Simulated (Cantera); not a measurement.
What does this Cantera script print?

```python
import numpy as np
import cantera as ct

gas_names = """
    O2 H2O
""".split()
cond_names = """
    Fe(a) FeO(s) Fe(OH)2(s) Fe(OH)3(s) Fe2O3(s) Fe3O4(s)
""".split()


# ... load() reads the species with a 1 bar reference pressure and builds the phases ...
species = {s.name: s for s in load("nasa_gas.yaml", gas_names) + load("nasa_condensed.yaml", cond_names)}
T = 825
g = {n: (s.thermo.h(T) - T * s.thermo.s(T)) / (ct.gas_constant * T * np.log(10)) for n, s in species.items()}
valid = cond_names  # the entries whose range holds T


def stable(la, lb):
    # potentials (over RT ln 10) of the two non-metals from log10 p(O2) and log10 p(H2O) in bar
    mu = {}
    mu["O"] = (g["O2"] + la) / 2
    mu["H"] = (g["H2O"] + lb - 1 * mu["O"]) / 2
    cost = {}
    for n in valid:
        c = species[n].composition
        cost[n] = (g[n] - sum(c.get(e, 0) * m for e, m in mu.items())) / c["Fe"]
    return min(cost, key=cost.get)


results = []
for lb in [1, -2, -5, -8, -11, -14, -17, -20, -23, -26, -29]:
    row = [stable(la, lb) for la in [-24, -22.8, -21.6, -20.4, -19.2, -18, -16.9, -15.7, -14.5, -13.3, -12.1, -10.9, -9.7, -8.5, -7.3, -6.1, -5, -3.8, -2.6, -1.4, -0.2, 1]]
    results.append(row)
    print(f"{lb:6.1f}  " + " ".join(f"{valid.index(n):x}" for n in row))
print("key: " + ", ".join(f"{i:x} {n}" for i, n in enumerate(valid)))
```

It prints:

```
   1.0  5 5 5 5 5 5 5 4 4 4 4 4 4 4 4 4 4 4 4 4 4 4
  -2.0  5 5 5 5 5 5 5 4 4 4 4 4 4 4 4 4 4 4 4 4 4 4
  -5.0  5 5 5 5 5 5 5 4 4 4 4 4 4 4 4 4 4 4 4 4 4 4
  -8.0  5 5 5 5 5 5 5 4 4 4 4 4 4 4 4 4 4 4 4 4 4 4
 -11.0  5 5 5 5 5 5 5 4 4 4 4 4 4 4 4 4 4 4 4 4 4 4
 -14.0  5 5 5 5 5 5 5 4 4 4 4 4 4 4 4 4 4 4 4 4 4 4
 -17.0  5 5 5 5 5 5 5 4 4 4 4 4 4 4 4 4 4 4 4 4 4 4
 -20.0  5 5 5 5 5 5 5 4 4 4 4 4 4 4 4 4 4 4 4 4 4 4
 -23.0  5 5 5 5 5 5 5 4 4 4 4 4 4 4 4 4 4 4 4 4 4 4
 -26.0  5 5 5 5 5 5 5 4 4 4 4 4 4 4 4 4 4 4 4 4 4 4
 -29.0  5 5 5 5 5 5 5 4 4 4 4 4 4 4 4 4 4 4 4 4 4 4
key: 0 Fe(a), 1 FeO(s), 2 Fe(OH)2(s), 3 Fe(OH)3(s), 4 Fe2O3(s), 5 Fe3O4(s)
```

Standard-state values (1 bar) from the NASA 1993 polynomials, evaluated with Cantera. FeO: taken at fixed stoichiometry.
